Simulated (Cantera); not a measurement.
Cantera run:

```python
import numpy as np
import cantera as ct

gas_names = """
    H2 CL2
""".split()
cond_names = """
    BN(s) NH4CL(a) NH4CL(b) B(b) B(L)
""".split()


def load(file, names, dense=False):
    # The tables refer to 1 bar. Condensed volumes are neglected.
    table = {s.name: s for s in ct.Species.list_from_file(file)}
    out = []
    for n in names:
        d = dict(table[n].input_data)
        d["thermo"] = dict(d["thermo"], **{"reference-pressure": 1e5})
        if dense:
            d["equation-of-state"] = {"model": "constant-volume", "density": "1e6 g/cm^3"}
        out.append(ct.Species.from_dict(d))
    return out


species = {s.name: s for s in load("nasa_gas.yaml", gas_names) + load("nasa_condensed.yaml", cond_names)}
# Each term lists the table entries of one substance; the one whose range holds T is used.
reactions = {
    '2 BN + 4 H2(g) + Cl2(g) = 2 NH4Cl + 2 B':
        [(-2, ['BN(s)']), (-4, ['H2']), (-1, ['CL2']), (2, ['NH4CL(a)', 'NH4CL(b)']), (2, ['B(b)', 'B(L)'])],
}


def pick(names, T):
    return next(species[n] for n in names if species[n].thermo.min_temp <= T <= species[n].thermo.max_temp)


results = []
for label, terms in reactions.items():
    print(label)
    print("     T/K   dH/kJ  dS/(J/K)   dG/kJ   log10 K")
    for T in [448, 523, 598, 673, 748]:
        used = [(nu, pick(names, T)) for nu, names in terms]
        dH = sum(nu * s.thermo.h(T) for nu, s in used) / 1e6
        dS = sum(nu * s.thermo.s(T) for nu, s in used) / 1e3
        dG = dH - T * dS / 1e3
        logK = -dG * 1e6 / (ct.gas_constant * T * np.log(10))
        results.append((label, T, dH, dS, dG, logK, [s.name for _, s in used]))
        print(f"{T:8g} {dH:8.1f} {dS:8.1f} {dG:8.1f} {logK:8.2f}")
```

It prints:

```
2 BN + 4 H2(g) + Cl2(g) = 2 NH4Cl + 2 B
     T/K   dH/kJ  dS/(J/K)   dG/kJ   log10 K
     448   -123.4   -563.9    129.2   -15.06
     523   -115.0   -545.5    170.3   -17.00
     598   -114.0   -543.7    211.1   -18.44
     673   -111.9   -540.4    251.8   -19.54
     748   -108.8   -536.1    292.2   -20.40
```

Source: NASA polynomial tables (part measured, part estimated), evaluated in Cantera. Condensed species are held in their standard states even where they would react or evaporate.
